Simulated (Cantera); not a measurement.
An adiabatic, constant-volume homogeneous reactor starts with CH4 : H2 : O2 : N2 : H2O = 1 : 0.36 : 1.98 : 7.45 : 0.23 (molar parts), equivalence ratio 1.1, at 1700 K and 750 Torr. Integrator tolerance rtol = 1e-08.

Cantera simulation using GRI-Mech 3.0 (53 species, 325 reactions); the numbers are that mechanism's predictions, not measurements.

Question: What does this change do: pressure from 750 Torr to 225 Torr?

Answer: 
```csv
quantity,before,after
time of steepest temperature rise,0.102 ms,0.305 ms
temperature at 0.100 s,2954 K,2834 K
equilibrium temperature,2954 K,2834 K
x(CH4) at 0.100 s,<1e-12 (gas-phase equilibrium <1e-12),<1e-12 (gas-phase equilibrium <1e-12)
x(H2) at 0.100 s,0.0366 (gas-phase equilibrium 0.0366),0.0391 (gas-phase equilibrium 0.0391)
x(O2) at 0.100 s,0.0158 (gas-phase equilibrium 0.0158),0.0181 (gas-phase equilibrium 0.0181)
x(HCO) at 0.100 s,1.53e-7 (gas-phase equilibrium 1.53e-7),6.69e-8 (gas-phase equilibrium 6.69e-8)
x(H2O2) at 0.100 s,4.45e-7 (gas-phase equilibrium 4.45e-7),2.02e-7 (gas-phase equilibrium 2.02e-7)
x(CH2O) at 0.100 s,1.45e-9 (gas-phase equilibrium 1.45e-9),4.58e-10 (gas-phase equilibrium 4.58e-10)
x(H) at 0.100 s,0.0194 (gas-phase equilibrium 0.0194),0.0251 (gas-phase equilibrium 0.0251)
```

Question: What does this change do: CH4 1 to 2.1 parts?

Answer: 
```json
[
 {"quantity": "time of steepest temperature rise", "before": "0.102 ms", "after": "0.172 ms"},
 {"quantity": "temperature at 0.100 s", "before": "2954 K", "after": "2769 K"},
 {"quantity": "equilibrium temperature", "before": "2954 K", "after": "2769 K"},
 {"quantity": "x(CH4) at 0.100 s", "before": "<1e-12 (gas-phase equilibrium <1e-12)", "after": "3.28e-11 (gas-phase equilibrium 3.68e-11)"},
 {"quantity": "x(H2) at 0.100 s", "before": "0.0366 (gas-phase equilibrium 0.0366)", "after": "0.190 (gas-phase equilibrium 0.190)"},
 {"quantity": "x(O2) at 0.100 s", "before": "0.0158 (gas-phase equilibrium 0.0158)", "after": "8.48e-5 (gas-phase equilibrium 8.48e-5)"},
 {"quantity": "x(HCO) at 0.100 s", "before": "1.53e-7 (gas-phase equilibrium 1.53e-7)", "after": "5.87e-7 (gas-phase equilibrium 5.87e-7)"},
 {"quantity": "x(H2O2) at 0.100 s", "before": "4.45e-7 (gas-phase equilibrium 4.45e-7)", "after": "1.93e-8 (gas-phase equilibrium 1.93e-8)"},
 {"quantity": "x(CH2O) at 0.100 s", "before": "1.45e-9 (gas-phase equilibrium 1.45e-9)", "after": "1.97e-8 (gas-phase equilibrium 1.97e-8)"},
 {"quantity": "x(H) at 0.100 s", "before": "0.0194 (gas-phase equilibrium 0.0194)", "after": "0.0230 (gas-phase equilibrium 0.0230)"}
]
```

Question: What does this change do: initial temperature 1700 to 1323 K?

Answer: 
| quantity | before | after |
|---|---|---|
| time of steepest temperature rise | 0.102 ms | 1.30 ms |
| temperature at 0.100 s | 2954 K | 2861 K |
| equilibrium temperature | 2954 K | 2861 K |
| x(CH4) at 0.100 s | <1e-12 (gas-phase equilibrium <1e-12) | <1e-12 (gas-phase equilibrium <1e-12) |
| x(H2) at 0.100 s | 0.0366 (gas-phase equilibrium 0.0366) | 0.0300 (gas-phase equilibrium 0.0300) |
| x(O2) at 0.100 s | 0.0158 (gas-phase equilibrium 0.0158) | 0.0121 (gas-phase equilibrium 0.0121) |
| x(HCO) at 0.100 s | 1.53e-7 (gas-phase equilibrium 1.53e-7) | 1.11e-7 (gas-phase equilibrium 1.11e-7) |
| x(H2O2) at 0.100 s | 4.45e-7 (gas-phase equilibrium 4.45e-7) | 4.12e-7 (gas-phase equilibrium 4.12e-7) |
| x(CH2O) at 0.100 s | 1.45e-9 (gas-phase equilibrium 1.45e-9) | 1.29e-9 (gas-phase equilibrium 1.29e-9) |
| x(H) at 0.100 s | 0.0194 (gas-phase equilibrium 0.0194) | 0.0117 (gas-phase equilibrium 0.0117) |
